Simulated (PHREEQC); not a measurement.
A made-up water analysis in mmol/kgw, 51 °C, pH 7.19:

```
constituent           mmol/kgw
--------------------  --------
Na                        96.1
K                         3.47
Ca                        1.12
Mg                       0.895
Cl                        95.3
S(6)                      4.09
Alkalinity (meq/kgw)      0.24
Li                      0.0491
B                        0.019
Ba                        0.02
```

Cl is adjusted to close the charge balance.
Valence states are taken as typed.

The numbers come from PHREEQC with the Pitzer model, pitzer.dat.

No solid was allowed to form.

Estimate the specific conductance, density.

specific conductance 17800 µS/cm; density 0.992 g/cm³.

In which forms is B present?

B(OH)3 99 %, B(OH)4- 1.2 % of the B.

Saturation is exceeded, for instance for Barite; the values hold only as long as no solid forms. Away from 25 °C the constants follow the database's enthalpies or fits; those with neither stay at their 25 °C values.
